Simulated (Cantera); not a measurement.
A perfectly stirred reactor is fed with C₂H₄ : O₂ : N₂ = 0.021 : 0.011 : 1 (molar parts), at 14.0 bar; it is held at 1023 K, and followed from long to short residence time.

Cantera simulation using GRI-Mech 3.0 (53 species, 325 reactions); the numbers are that mechanism's predictions, not measurements. GRI-Mech 3.0 was tuned for natural gas; its chemistry of ethylene as a main component is partial and can be far from experiment. GRI-Mech 3.0 stops at C3 and has no aromatics, soot or wall deposition, so with more carbon than oxygen in the feed, carbon stays in small species such as C2H2 where larger ones or solid carbon would form. The pressure lies above the range GRI-Mech 3.0 was tuned for (to about 10 atm).

Predict: x(C₂H₄) at τ = 0.520 s; x(O₂) at τ = 0.520 s; x(CO) at τ = 0.520 s; x(N₂O) at τ = 0.520 s; x(C₂H₄) at τ = 63.0 ms; x(O₂) at τ = 63.0 ms; x(CO) at τ = 63.0 ms; x(N₂O) at τ = 63.0 ms.


| Property | Result |
|---|---|
| x(C₂H₄) at τ = 0.520 s | 0.0108 |
| x(O₂) at τ = 0.520 s | 0.000170 |
| x(CO) at τ = 0.520 s | 0.0103 |
| x(N₂O) at τ = 0.520 s | 6.48e-9 |
| x(C₂H₄) at τ = 63.0 ms | 0.0120 |
| x(O₂) at τ = 63.0 ms | 0.000496 |
| x(CO) at τ = 63.0 ms | 0.00979 |
| x(N₂O) at τ = 63.0 ms | 4.51e-9 |
